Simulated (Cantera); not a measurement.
## Titanium nitride, carbide and oxide coatings: Ti(NMe2)4 + NH3

Charge: 1 mol Ti(NMe2)4, 0.12 mol NH3, at 0.000320 bar.

Equilibrium computed with Cantera from the NASA thermochemical tables; the gas is ideal and each condensed phase is pure. Candidate condensed phases: C, C6H6, C7H8, C8H18, Ti, TiC, TiN; 93 gas species. The feed counts by its element totals alone. TiN, TiC: taken at fixed stoichiometry. Condensed phases not in the tables: solid solutions among these carbides, nitrides and lower oxides. Kinetics and transport are ignored.

| T (°C) | x H2 | x N2 | x H | x HCN | x C2H2 (acetylene) | n C(graphite) | n TiN(s) | n TiC(s) |
|---|---|---|---|---|---|---|---|---|
| 777 | 0.886 | 0.114 | 4.27e-7 | 3.53e-6 | 3.67e-9 | 8.00 | 1.00 | 0 |
| 877 | 0.886 | 0.114 | 3.93e-6 | 1.33e-5 | 3.43e-8 | 8.00 | 1.00 | 0 |
| 977 | 0.855 | 0.145 | 2.50e-5 | 4.46e-5 | 2.15e-7 | 7.00 | 0 | 1.00 |
| 1077 | 0.855 | 0.145 | 0.000123 | 0.000115 | 1.06e-6 | 7.00 | 0 | 1.00 |
| 1177 | 0.855 | 0.144 | 0.000489 | 0.000258 | 4.17e-6 | 7.00 | 0 | 1.00 |
| 1277 | 0.854 | 0.144 | 0.00163 | 0.000522 | 1.37e-5 | 6.99 | 0 | 1.00 |
| 1377 | 0.850 | 0.144 | 0.00468 | 0.000966 | 3.88e-5 | 6.98 | 0 | 1.00 |
| 1477 | 0.843 | 0.143 | 0.0119 | 0.00166 | 9.69e-5 | 6.97 | 0 | 1.00 |
| 1577 | 0.828 | 0.141 | 0.0274 | 0.00266 | 0.000217 | 6.95 | 0 | 1.000 |
| 1677 | 0.800 | 0.138 | 0.0573 | 0.00401 | 0.000437 | 6.93 | 0 | 1.000 |
| 1777 | 0.750 | 0.134 | 0.110 | 0.00566 | 0.000796 | 6.89 | 0 | 1.000 |
x: gas mole fraction; n: condensed amount in mol.

From 777 °C to 877 °C the condensed part is C(graphite) + TiN(s). From 977 °C to 1777 °C the condensed part is C(graphite) + TiC(s).
